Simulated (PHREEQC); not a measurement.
KOH is added in steps, without added water, to 1 kg of water holding 23 mmol/kgw CdCl2, 110 mmol/kgw NiCl2 and 0.69 mmol/kgw NaCl, at 25 °C. Oxygen alone is held at its pressure in air (log pO2 = -0.68). CO2 from the air is kept out. The run lets Cd(OH)2, CdOHCl, Ni(OH)2, Halite precipitate or redissolve, and no other solid.

Base run: PHREEQC, ion-association model, wateq4f.dat. Each further column changes one thing. The table gives Ni+2 (mol/kgw).

```json
[
 {"KOH added (mol)": "0", "base": "0.0919", "0.013 mol/kgw KCl added": "0.0910", "NaCl from 0.00069 to 0.00138 mol/kgw": "0.0918", "diluted 2-fold with water": "0.0495", "no solid may form": "0.0919"},
 {"KOH added (mol)": "0.01812", "base": "0.0841", "0.013 mol/kgw KCl added": "0.0833", "NaCl from 0.00069 to 0.00138 mol/kgw": "0.0841", "diluted 2-fold with water": "0.0413", "no solid may form": "0.0834"},
 {"KOH added (mol)": "0.04531", "base": "0.0725", "0.013 mol/kgw KCl added": "0.0718", "NaCl from 0.00069 to 0.00138 mol/kgw": "0.0725", "diluted 2-fold with water": "0.0290", "no solid may form": "0.0714"},
 {"KOH added (mol)": "0.06344", "base": "0.0648", "0.013 mol/kgw KCl added": "…", "NaCl from 0.00069 to 0.00138 mol/kgw": "0.0648", "diluted 2-fold with water": "0.0208", "no solid may form": "…"},
 {"KOH added (mol)": "0.09062", "base": "0.0534", "0.013 mol/kgw KCl added": "0.0528", "NaCl from 0.00069 to 0.00138 mol/kgw": "0.0533", "diluted 2-fold with water": "0.00861", "no solid may form": "0.0529"},
 {"KOH added (mol)": "0.1087", "base": "0.0458", "0.013 mol/kgw KCl added": "0.0453", "NaCl from 0.00069 to 0.00138 mol/kgw": "0.0457", "diluted 2-fold with water": "0.000572", "no solid may form": "0.0459"},
 {"KOH added (mol)": "0.1359", "base": "0.0344", "0.013 mol/kgw KCl added": "0.0341", "NaCl from 0.00069 to 0.00138 mol/kgw": "0.0344", "diluted 2-fold with water": "3.94e-12", "no solid may form": "…"},
 {"KOH added (mol)": "0.1541", "base": "0.0269", "0.013 mol/kgw KCl added": "0.0267", "NaCl from 0.00069 to 0.00138 mol/kgw": "0.0269", "diluted 2-fold with water": "8.15e-14", "no solid may form": "0.0296"},
 {"KOH added (mol)": "0.1812", "base": "0.0158", "0.013 mol/kgw KCl added": "0.0156", "NaCl from 0.00069 to 0.00138 mol/kgw": "0.0157", "diluted 2-fold with water": "1.68e-14", "no solid may form": "0.0209"},
 {"KOH added (mol)": "0.1994", "base": "0.00836", "0.013 mol/kgw KCl added": "…", "NaCl from 0.00069 to 0.00138 mol/kgw": "0.00836", "diluted 2-fold with water": "0", "no solid may form": "…"},
 {"KOH added (mol)": "0.2266", "base": "0.000103", "0.013 mol/kgw KCl added": "0.000101", "NaCl from 0.00069 to 0.00138 mol/kgw": "0.000103", "diluted 2-fold with water": "0", "no solid may form": "0.00860"},
 {"KOH added (mol)": "0.2447", "base": "3.98e-8", "0.013 mol/kgw KCl added": "3.66e-8", "NaCl from 0.00069 to 0.00138 mol/kgw": "3.96e-8", "diluted 2-fold with water": "0", "no solid may form": "0.00500"},
 {"KOH added (mol)": "0.2719", "base": "1.34e-12", "0.013 mol/kgw KCl added": "1.37e-12", "NaCl from 0.00069 to 0.00138 mol/kgw": "1.35e-12", "diluted 2-fold with water": "0", "no solid may form": "0.00158"},
 {"KOH added (mol)": "0.29", "base": "8.26e-14", "0.013 mol/kgw KCl added": "8.39e-14", "NaCl from 0.00069 to 0.00138 mol/kgw": "8.26e-14", "diluted 2-fold with water": "0", "no solid may form": "0.000568"}
]
```

What belongs in the gaps?


- 0.06344, 0.013 mol/kgw KCl added: 0.0642
- 0.06344, no solid may form: 0.0638
- 0.1359, no solid may form: 0.0359
- 0.1994, 0.013 mol/kgw KCl added: 0.00828
- 0.1994, no solid may form: 0.0155

The database's Ni(OH)2 is the aged solid; a fresh precipitate is more soluble. In at least one series the solution becomes supersaturated in solids that the run did not let form, among them Cd(OH)2, CdOHCl, Ni(OH)2.
